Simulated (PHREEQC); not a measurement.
Solution (25 °C): 0.25 mmol/kgw Cu(NO3)2, 0.42 mmol/kgw H2SO4 and 0.0098 mmol/kgw KCl. Closed to the air; pH follows from the charge balance.

All values are PHREEQC results (ion-association model, wateq4f.dat), not measurements.

Give the saturation index SI = log(IAP/K) of Tenorite (CuO), Chalcanthite (CuSO4:5H2O), before anything precipitates. Which could form?

Tenorite -5.11; Chalcanthite -4.57. All of them are undersaturated. (pH 3.11.)
